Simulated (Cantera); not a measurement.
Feed: 1 mol SiC, 0.11 mol CO2, 34 mol N2, equilibrated at 925 K and 1.50e-6 bar.

Equilibrium computed with Cantera from the NASA thermochemical tables; the gas is ideal and each condensed phase is pure. N2 is the only nitrogen source here; it is nearly inert below about 1500 K, so the nitride shown seldom forms there in practice. Rates play no part.

| species | before | after |
|---|---|---|
| N2 | 1.00 | 1.00 |
| C(graphite), mol | 1.11 | 0.110 |
| Si2N2O(s), mol | 0.220 | 0.220 |
| Si3N4(s), mol | 0.187 | 0.853 |
Gas species are given as mole fractions.

**Question.** Which change was made?
A. temperature from 925 K to 2025 K
B. SiC replaced by Si3N4
C. temperature from 925 K to 1648.15 K
D. CO2 from 0.11 to 0.72 mol

**Answer.** B, SiC replaced by Si3N4
